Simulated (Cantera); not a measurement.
Standard-state values (1 bar) from the NASA 1993 polynomials, evaluated with Cantera. Values are per mole of reaction as written; species without (g) are pure solids or liquids, kept so even where they would boil at 1 bar.

Problem. Between 1073 and 1473 K, where is each reaction favourable under standard conditions?
- H2O2(g) + B2O3 ⇌ 2 HBO2(g) + O(g)
- B2O2(g) + H2(g) ⇌ 2 OH(g) + 2 B

Solution. 
- H2O2(g) + B2O3 ⇌ 2 HBO2(g) + O(g): ΔG° is 178 kJ at 1073 K and 64 kJ at 1473 K; it stays positive (K < 1). ΔH° is 478 kJ and ΔS° 282 J/K at 1473 K.
- B2O2(g) + H2(g) ⇌ 2 OH(g) + 2 B: ΔG° is 529 kJ at 1073 K and 526 kJ at 1473 K; it stays positive (K < 1). ΔH° is 538 kJ and ΔS° 8 J/K at 1473 K.
